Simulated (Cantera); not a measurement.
Counterflow diffusion flame

A counterflow diffusion flame at 34000 Pa, nozzles 20 mm apart: fuel side 75.8 % C2H4, 24.2 % N2 at 575 K, oxidiser side 25.0 % O2, 75.0 % N2 at 448 K, fuel mass flux 0.72 times the oxidiser's; mixture-averaged transport, no radiation.

Cantera simulation using GRI-Mech 3.0 (53 species, 325 reactions); the numbers are that mechanism's predictions, not measurements. GRI-Mech 3.0 was tuned for natural gas; its chemistry of ethylene as a main component is partial and can be far from experiment. GRI-Mech 3.0 has no aromatics or soot, which form on the fuel side of real flames. The maximum strain rate includes the flame's own expansion and is several times the mean.

```csv
oxidiser flux (kg/m²/s),max strain (1/s),mean strain (1/s),T max (K),peak x OH,peak x H,peak x NO,peak x CO,peak x C2H2
0.085,200,31.5,2245,0.0125,0.0104,0.000494,0.128,0.0986
0.12,268,44.4,2230,0.0122,0.0107,0.000465,0.126,0.0979
0.17,362,62.8,2213,0.0119,0.0110,0.000431,0.123,0.0970
0.24,489,88.6,2195,0.0116,0.0113,0.000392,0.121,0.0961
0.33,647,122,2179,0.0113,0.0116,0.000354,0.119,0.0951
0.47,885,174,2157,0.0108,0.0118,0.000306,0.117,0.0931
0.66,1200,244,2132,0.0104,0.0119,0.000257,0.115,0.0905
0.93,1620,343,2103,0.00978,0.0118,0.000206,0.115,0.0870
1.3,2180,480,2064,0.00903,0.0116,0.000155,0.116,0.0821
1.8,2900,665,2018,0.00812,0.0111,0.000108,0.119,0.0758
```
x: mole fraction; the columns are a selection and need not sum to one.
